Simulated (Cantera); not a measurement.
Adiabatic ignition

An adiabatic, constant-volume homogeneous reactor starts with 4.23 % C2H4, 20.1 % O2, 75.7 % N2, equivalence ratio 0.63, at 1550 K and 1.01 bar.

Model: GRI-Mech 3.0 (53 species, 325 reactions), integrated in Cantera. GRI-Mech 3.0 was tuned for natural gas; its chemistry of ethylene as a main component is partial and can be far from experiment.

```
t (s)     T (K)  P (bar)  x C2H4    x O2     x HCN     x CH2   x CH2CO
--------  -----  -------  ------  ------  --------  --------  --------
7.00e-6    1550     1.01  0.0423   0.201    <1e-12  6.97e-12   3.07e-7
2.14e-5    1555     1.02  0.0408   0.199  2.61e-11   8.57e-7  0.000555
6.54e-5    2606     1.78  <1e-12  0.0780  2.98e-11    <1e-12    <1e-12
0.000200   2818     1.90  <1e-12  0.0758  1.34e-10    <1e-12    <1e-12
0.000612   2818     1.90  <1e-12  0.0723  2.35e-10    <1e-12    <1e-12
0.00187    2808     1.89  <1e-12  0.0686  3.22e-10    <1e-12    <1e-12
0.00572    2806     1.89  <1e-12  0.0680  3.37e-10    <1e-12    <1e-12
0.0175     2806     1.89  <1e-12  0.0680  3.37e-10    <1e-12    <1e-12
0.0535     2806     1.89  <1e-12  0.0680  3.37e-10    <1e-12    <1e-12
0.164      2806     1.89  <1e-12  0.0680  3.37e-10    <1e-12    <1e-12
0.500      2806     1.89  <1e-12  0.0680  3.37e-10    <1e-12    <1e-12
```
x: mole fraction; the columns are a selection and need not sum to one.

The time of steepest temperature rise comes out as 30.2 µs. The temperature at 0.500 s comes out as 2806 K. The equilibrium temperature comes out as 2806 K, the x(C2H4) at 0.500 s comes out as <1e-12 (gas-phase equilibrium <1e-12) and the x(O2) at 0.500 s comes out as 0.0680 (gas-phase equilibrium 0.0680). The x(HCN) at 0.500 s comes out as 3.37e-10 (gas-phase equilibrium 3.37e-10).
